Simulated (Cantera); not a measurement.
Input: 1 mol Al, 0.55 mol H2O, a varied amount of N2, 3 mol HCl, at 10000 Pa.

Cantera equilibrium calculation (NASA polynomials, part measured and part estimated; ideal gas, pure solids and liquids). Candidate condensed phases: Al, AlCl3, AlN, Al2O3, H2O, NH4Cl; 45 gas species. Mutual solubility and eutectic melting of coexisting phases are not modelled. The tables' values for AlCl2 are old estimates. Condensed phases not in the tables: AlOCl, aluminium oxynitride. Rates play no part.

Stable condensed phases, one row left out:

```
T in °C \ n(N2) in mol
          11  14  18  24  31  40  52  68  88 120 150 190 250
   1750    A   A   A   A   A   A   A   A   A   A   A   A   A
   1650    A   A   A   A   A   A   A   A   A   A   A   A   A
   1550    A   A   A   A   A   A   A   A   A   A   A   A   A
   1450    A   A   A   A   A   A   A   A   A   A   A   A   A
   1350    A   A   A   A   A   A   A   A   A   A   A   A   A
   1250    A   A   A   A   A   A   A   A   A   A   A   A   A
   1150    A   A   A   A   A   A   A   A   A   A   A   A   A
   1050    A   A   A   A   A   A   A   A   A   A   A   A   A
    950    A   A   A   A   A   A   A   A   A   A   A   A   A
    850    A   A   A   A   A   A   A   A   A   A   A   A   B
    750    A   A   A   A   A   A   A   A   A   A   A   B   B
    550    A   A   A   A   A   A   A   A   B   B   B   B   B
```

A: Al2O3; B: AlN + Al2O3.

Question: Give the row for 650 °C.

Answer: 11: Al2O3; 14: Al2O3; 18: Al2O3; 24: Al2O3; 31: Al2O3; 40: Al2O3; 52: Al2O3; 68: Al2O3; 88: Al2O3; 120: AlN + Al2O3; 150: AlN + Al2O3; 190: AlN + Al2O3; 250: AlN + Al2O3.
